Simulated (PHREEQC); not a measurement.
0.65 mol of Quartz (SiO2) reacts with 1 kg of water at 40 °C by the database's rate law, with 72 m² per mol, salt factor 1. Oxygen is held at 0.21 atm. CO2 is held at log p = -0.5 (atm). Nothing may precipitate in this run.

All values are PHREEQC results (ion-association model, phreeqc.dat), not measurements.

| time (s) | pH | dissolved Si (mol/kgw) | SI of Quartz |
|---|---|---|---|
| 70000 | 4.21 | 3.78e-7 | -2.65 |
| 111000 | 4.21 | 5.99e-7 | -2.45 |
| 176000 | 4.21 | 9.49e-7 | -2.25 |
| 279000 | 4.21 | 1.50e-6 | -2.05 |
| 442000 | 4.21 | 2.37e-6 | -1.85 |
| 700000 | 4.21 | 3.74e-6 | -1.66 |
| 1110000 | 4.21 | 5.90e-6 | -1.46 |
| 1760000 | 4.21 | 9.26e-6 | -1.26 |
| 2790000 | 4.21 | 1.44e-5 | -1.07 |
| 4420000 | 4.21 | 2.23e-5 | -0.88 |
| 7000000 | 4.21 | 3.39e-5 | -0.70 |
| 1.11e7 | 4.21 | 5.06e-5 | -0.53 |
| 1.76e7 | 4.21 | 7.29e-5 | -0.37 |
| 2.79e7 | 4.21 | 0.000100 | -0.23 |
| 4.42e7 | 4.21 | 0.000128 | -0.12 |
| 7.00e7 | 4.21 | 0.000152 | -0.05 |

Complexes and solids missing from the database can't appear. At this temperature some constants are extrapolated from 25 °C, and those without enthalpy data are left unchanged.
